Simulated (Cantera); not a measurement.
Charge: 1 mol Ti(NMe2)4, 0.15 mol CH4, 1.3 mol H2, 1.2 mol H2O, held at 1225 °C and 1100 Pa.

These are equilibrium values from Cantera (NASA tables, ideal gas, pure condensed phases), not measurements of a reactor. The feed counts by its element totals alone. TiC: taken at fixed stoichiometry. Rates play no part.

```tsv
species	before	after
H2	0.822	0.846
N2	0.111	0.0857
CO	0.0667	0.0686
H	0.000149	1.07e-6
H2O	1.05e-6	2.21e-5
HCN	0.000315	1.51e-5
CH4	1.93e-5	0.000151
C(graphite), mol	5.94	6.95
TiC(s), mol	1.00	0
TiN(s), mol	0	1.00
```
Gas species are given as mole fractions.

Which change was made?
A) temperature from 1225 °C to 1677 °C
B) temperature from 1225 °C to 1752 °C
C) temperature from 1225 °C to 902 °C
D) H2O from 1.2 to 5.4 mol

C, temperature from 1225 °C to 902 °C. TiN: taken at fixed stoichiometry
